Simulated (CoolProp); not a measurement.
Vapour-liquid equilibrium of R134a (1) + CF3OCH3 (HFE-143m) (2) at 334.9 K; x and y are mole fractions of (1).

Values from CoolProp's multi-fluid Helmholtz-energy mixture model, Tillner-Roth 1994 and Akasaka 2012; pair parameters Bell 2016.

```tsv
x	bubble pressure (bar)	y at the bubble point	dew pressure at overall composition x (bar)	liquid density (mol/L)
0.05	15.04	0.057	15.02	9.519
0.125	15.30	0.140	15.25	9.564
0.2	15.54	___	15.47	9.610
0.275	15.76	0.300	___	9.658
0.35	15.98	0.377	15.91	9.708
0.425	___	0.452	16.12	9.761
0.5	16.39	0.526	16.32	9.815
0.575	16.58	0.599	___	9.871
0.65	16.77	0.671	16.71	9.929
0.725	16.94	0.742	16.90	9.990
0.8	17.11	0.813	17.08	10.05
0.875	17.27	0.884	17.25	10.12
0.95	17.43	0.954	17.42	10.18
```

What belongs in the gaps?


- 0.2, y at the bubble point: 0.221
- 0.275, dew pressure at overall composition x (bar): 15.69
- 0.425, bubble pressure (bar): 16.19
- 0.575, dew pressure at overall composition x (bar): 16.52

No azeotrope shows between x = 0.05 and 0.95.

The pair parameters rest on a limited set of measurements; away from them the model extrapolates.
